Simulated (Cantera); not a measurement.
Source: NASA polynomial tables (part measured, part estimated), evaluated in Cantera. Values are per mole of reaction as written; species without (g) are pure solids or liquids, kept so even where they would boil at 1 bar.

Q: Between 375 and 525 K, where is each reaction favourable under standard conditions?
- Ni₃S₄ ⇌ Ni₃S₂ + S₂(g)

A: 
- Ni₃S₄ ⇌ Ni₃S₂ + S₂(g): ΔG° is 147 kJ at 375 K and 122 kJ at 525 K; it stays positive (K < 1). ΔH° is 209 kJ and ΔS° 165 J/K at 525 K.
